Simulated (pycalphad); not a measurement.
Invariant reactions of Si-Ti

Source of the numbers: pycalphad with the COST 507 light-alloy database (1999); pressure 1 atm. The data set is of 1999 and partly superseded. Diffusion is slow at the low end, where real alloys seldom reach equilibrium.

```
type                  reaction on cooling  T (°C)  Ti in phase 1 (wt.%)  Ti in phase 2 (wt.%)  Ti in phase 3 (wt.%)
----------  -----------------------------  ------  --------------------  --------------------  --------------------
peritectic       liquid + SI3TI5 → SI4TI5  1919.4                  63.9                  68.1                  72.1
peritectic         liquid + SI4TI5 → SITI  1569.7                  52.7                  63.0                  68.1
eutectic            liquid → SI2TI + SITI  1474.3                  46.0                  49.3                  63.0
eutectic            liquid → SI3TI5 + bcc  1339.8                  75.5                  91.9                  97.1
eutectic    liquid → diamond (Si) + SI2TI  1331.1                 <0.01                  27.9                  46.0
eutectoid               bcc → SITI3 + hcp   866.2                  83.6                 99.31                 99.71
```

Phases 1 to 3 are ordered by rising Ti content. The map covers 227 °C to 2327 °C; reactions that its mapper missed or could not classify are not listed.

Database names, with the compositions (at.%) that they take in these runs: SI3TI5: Ti 60-64 Si 36-40; SI4TI5: Ti 56 Si 44; SITI: Si 50 Ti 50; SI2TI: Si 67 Ti 33; SITI3: Ti 75 Si 25.
